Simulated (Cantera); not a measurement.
Standard-state values (1 bar) from the NASA 1993 polynomials, evaluated with Cantera. Values are per mole of reaction as written; species without (g) are pure solids or liquids, kept so even where they would boil at 1 bar.

Q: Between 300 and 748 K, where is each reaction favourable under standard conditions?
- N(g) + 4 H(g) + CsCl = Cs(g) + NH4Cl

A: 
- N(g) + 4 H(g) + CsCl = Cs(g) + NH4Cl: ΔG° is -1007 kJ at 300 K and -801 kJ at 748 K; it stays negative (K > 1). ΔH° is -1157 kJ and ΔS° -476 J/K at 748 K.
